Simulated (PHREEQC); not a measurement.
Predominance of As at 25 °C: total As 1e-05 mol/kgw, in an inert sodium salt; pH is set by adding NaOH or an inert acid, and the ionic strength runs from 0.010 to 0.15 mol/kgw over the map. No CO2 enters from the air. The second axis is pe, inside the stability field of water, with full redox equilibrium. Solids allowed: Arsenolite, As_native. Others were left out.  Each point names the form that holds most of the As.

Equilibrium calculation in PHREEQC: ion-association model, wateq4f.dat.

Q: At pe = 6, how does the predominant form change with pH (grid from 1 to 13, step 1)?

A: H3AsO3 (aq) at pH 1 to 3; H2AsO4- at pH 4 to 7; HAsO4-2 at pH 8 to 11; AsO4-3 at pH 12 to 13.

Q: At pe = 4, how does the predominant form change with pH (grid from 1 to 13, step 1)?

A: H3AsO3 (aq) at pH 1 to 4; H2AsO4- at pH 5 to 7; HAsO4-2 at pH 8 to 11; AsO4-3 at pH 12 to 13.

Phases and species missing from the database can't appear, and slow reactions may keep a real system off this map.
